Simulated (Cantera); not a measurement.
A perfectly stirred reactor is fed with 0.565 % CH₄, 0.248 % O₂, 99.2 % N₂, at 6.32 atm; it is held at 1300 K, and followed from long to short residence time.

Detailed kinetics in Cantera: GRI-Mech 3.0 (53 species, 325 reactions).

x: mole fraction; the columns are a selection and need not sum to one.

```csv
τ (s),x CH₄,x O₂,x NO,x CH₂O,x H₂O₂,x CH₂,x NO₂
8.5,0.00316,0.000208,1.69e-10,1.54e-6,9.44e-11,1.25e-10,1.66e-12
4.2,0.00331,0.000343,1.96e-10,2.68e-6,1.60e-10,1.68e-10,2.95e-12
2.0,0.00350,0.000563,2.11e-10,4.67e-6,2.74e-10,2.11e-10,4.81e-12
1.0,0.00377,0.000890,1.91e-10,7.72e-6,4.31e-10,2.31e-10,6.47e-12
0.49,…,…,9.41e-11,…,5.83e-10,1.75e-10,5.33e-12
0.24,0.00531,0.00229,3.26e-12,1.38e-5,3.12e-10,2.30e-11,<1e-12
0.12,0.00556,0.00243,<1e-12,…,1.74e-10,3.29e-12,<1e-12
0.058,0.00562,0.00247,<1e-12,5.89e-6,1.15e-10,<1e-12,<1e-12
0.028,0.00564,0.00248,<1e-12,2.87e-6,8.43e-11,<1e-12,<1e-12
0.014,0.00565,0.00248,<1e-12,1.34e-6,7.05e-11,<1e-12,<1e-12
0.0068,0.00565,0.00248,<1e-12,5.68e-7,6.39e-11,<1e-12,<1e-12
```

Task: Complete the blanks.

Result: 
- 0.49, x CH₄: 0.00432
- 0.49, x O₂: 0.00148
- 0.49, x CH₂O: 1.26e-5
- 0.12, x CH₂O: 1.01e-5
